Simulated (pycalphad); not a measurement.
An equivalent pycalphad script:

```python
from pycalphad import Database, equilibrium, calculate, variables as v
import numpy as np
db = Database('COST507.tdb')
comps = ['HF', 'B', 'VA']
phases = ['B2M', 'BCC_A2', 'BETA_RHOMBO_B', 'BM', 'HCP_A3', 'LIQUID']
eq = equilibrium(db, comps, phases, {v.X('B'): 0.1668, v.T: np.arange(3900, 499, -100), v.P: 101325, v.N: 1}, output=['HM', 'SM'])
```

Source of the numbers: pycalphad with the COST 507 light-alloy database (1999); pressure 1 atm. The database dates from 1999; later assessments differ in places, in temperatures and in the compounds included. Phase fractions are per mole of atoms. Diffusion is slow at the low end, where real alloys seldom reach equilibrium.

Results at three of the temperatures:

```
T = 3500.00 K, P = 101325 Pa, N = 1 mol of atoms
G = -338503 J/mol, H = 128835 J/mol, S = 133.53 J/(mol K)  (SER reference)
chemical potentials (J/mol): Hf -338600, B -338017
phase             fraction      x(Hf)       x(B)
LIQUID              1.0000     0.8332     0.1668
```

```
T = 2900.00 K, P = 101325 Pa, N = 1 mol of atoms
G = -260677 J/mol, H = 103696 J/mol, S = 125.65 J/(mol K)  (SER reference)
chemical potentials (J/mol): Hf -257458, B -276760
phase             fraction      x(Hf)       x(B)
LIQUID              1.0000     0.8332     0.1668
```

```
T = 2800.00 K, P = 101325 Pa, N = 1 mol of atoms
G = -248186 J/mol, H = 99506 J/mol, S = 124.18 J/(mol K)  (SER reference)
chemical potentials (J/mol): Hf -244438, B -266910
phase             fraction      x(Hf)       x(B)
LIQUID              1.0000     0.8332     0.1668
```

Changes of the phase set, refined by bisection:

| T (K) | phases above | phases below |
|---|---|---|
| 2208.3 | liquid | BM + liquid |
| 2153.7 | BM + liquid | bcc + BM |
| 2063.8 | bcc + BM | BM + hcp |

Database names, with the compositions (at.%) that they take in these runs: BM: Hf 50 B 50.
